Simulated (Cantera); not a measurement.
Mixture: C₂H₄ : O₂ : N₂ = 1 : 2.14 : 8.06 (molar parts), equivalence ratio 1.4, at 1.00 bar, adiabatic and at constant pressure. Ignition delay is the time to a rise of 400 K.

Cantera simulation using GRI-Mech 3.0 (53 species, 325 reactions); the numbers are that mechanism's predictions, not measurements. GRI-Mech 3.0 was tuned for natural gas; its chemistry of ethylene as a main component is partial and can be far from experiment.

**Question.** What does this change do: constant volume in place of constant pressure?

**Answer.** 
| quantity | before | after |
|---|---|---|
| delay at 1000 K | 0.270 s | 0.270 s |
| delay at 1100 K | 8.56 ms | 8.54 ms |
| delay at 1200 K | 0.499 ms | 0.493 ms |
| delay at 1300 K | 0.103 ms | 99.4 µs |
| delay at 1400 K | 48.5 µs | 46.2 µs |
| apparent activation energy between 1300 and 1400 K | 110 kJ/mol | 120 kJ/mol |

**Question.** What does this change do: 0.037 parts H2O added?

**Answer.** 
```csv
quantity,before,after
delay at 1000 K,0.270 s,0.198 s
delay at 1100 K,8.56 ms,7.85 ms
delay at 1200 K,0.499 ms,0.490 ms
delay at 1300 K,0.103 ms,0.102 ms
delay at 1400 K,48.5 µs,48.2 µs
apparent activation energy between 1300 and 1400 K,110 kJ/mol,110 kJ/mol
```
